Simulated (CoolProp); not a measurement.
A simple Rankine cycle with R1234ze(E): condensing at 319.15 K, boiler at 2.37 MPa, turbine inlet 363 K, turbine efficiency 0.6, pump efficiency 0.8, no recuperator. Each further row changes one setting.

Model: reference Helmholtz-energy equation of state, Thol 2016, in CoolProp.

```json
[
 {"case": "as stated", "thermal efficiency (%)": "5.2", "net work (kJ/kg)": "8.70", "heat in (kJ/kg)": "167", "turbine exit temperature (K)": "327.0", "volume ratio over the turbine": "3.19"},
 {"case": "turbine inlet 383 K", "thermal efficiency (%)": "5.4", "net work (kJ/kg)": "10.6", "heat in (kJ/kg)": "196", "turbine exit temperature (K)": "352.7", "volume ratio over the turbine": "2.94"},
 {"case": "condensing temperature 311.15 K", "thermal efficiency (%)": "6.2", "net work (kJ/kg)": "11.0", "heat in (kJ/kg)": "178", "turbine exit temperature (K)": "321.3", "volume ratio over the turbine": "4.02"},
 {"case": "boiler pressure 1.66 MPa", "thermal efficiency (%)": "3.7", "net work (kJ/kg)": "6.79", "heat in (kJ/kg)": "(withheld)", "turbine exit temperature (K)": "344.9", "volume ratio over the turbine": "(withheld)"},
 {"case": "turbine efficiency 0.5", "thermal efficiency (%)": "4.2", "net work (kJ/kg)": "6.97", "heat in (kJ/kg)": "167", "turbine exit temperature (K)": "328.6", "volume ratio over the turbine": "(withheld)"}
]
```

Problem. Complete the blanks.

Solution. 
- boiler pressure 1.66 MPa, heat in (kJ/kg): 184
- boiler pressure 1.66 MPa, volume ratio over the turbine: 1.96
- turbine efficiency 0.5, volume ratio over the turbine: 3.22
